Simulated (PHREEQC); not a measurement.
Make-up at 45 °C: 19 mmol/kgw CuCl2, 0.15 mmol/kgw HNO3 and 3.6 mmol/kgw FeCl3. Closed to the air; pH follows from the charge balance.

All values are PHREEQC results (ion-association model, phreeqc.dat), not measurements.

### Question
Give the saturation index SI = log(IAP/K) of Goethite (FeOOH), Hematite (Fe2O3), before anything precipitates. Which could form?

### Answer
Goethite +5.44; Hematite +12.98. Supersaturated: Goethite, Hematite. (pH 2.60.)

Constants without temperature data keep their 25 °C values here.

A positive SI says that a solid can form, not how fast.
